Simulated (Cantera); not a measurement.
## Dilute partial oxidation

An isothermal, constant-pressure homogeneous reactor starts with 1.06 % C2H4, 2.13 % O2, 96.8 % N2, at 1275 K and 2.47 atm.

Cantera simulation using GRI-Mech 3.0 (53 species, 325 reactions); the numbers are that mechanism's predictions, not measurements. GRI-Mech 3.0 was tuned for natural gas; its chemistry of ethylene as a main component is partial and can be far from experiment. The temperature is held fixed by assumption; the heat of reaction is taken as removed at once.

```csv
t (s),x C2H4,x O2,x HCO,x C2H6,x CO2
2.00e-5,0.0106,0.0213,1.39e-12,<1e-12,<1e-12
5.91e-5,0.0106,0.0213,4.21e-11,<1e-12,<1e-12
0.000175,0.0104,0.0210,1.28e-6,2.66e-6,1.64e-6
0.000516,0.00260,0.0100,7.49e-7,0.000108,0.000896
0.00152,0.000793,0.00571,1.46e-7,6.18e-5,0.00171
0.00451,0.000131,0.00269,2.66e-8,1.87e-5,0.00272
0.0133,2.36e-5,0.000857,4.13e-9,4.58e-6,0.00389
0.0393,1.16e-5,0.000245,7.28e-10,1.56e-6,0.00468
0.116,6.21e-6,7.62e-5,2.01e-10,5.21e-7,0.00517
0.344,3.35e-6,2.38e-5,6.54e-11,1.52e-7,0.00556
1.02,2.24e-6,7.16e-6,2.27e-11,3.80e-8,0.00589
3.00,1.97e-6,1.81e-6,9.57e-12,9.97e-9,0.00621
```
x: mole fraction; the columns are a selection and need not sum to one.

Equilibrium at this temperature and pressure: C2H4 <1e-12, O2 <1e-12, HCO 6.16e-12, C2H6 <1e-12, CO2 0.00920 (gas phase only).
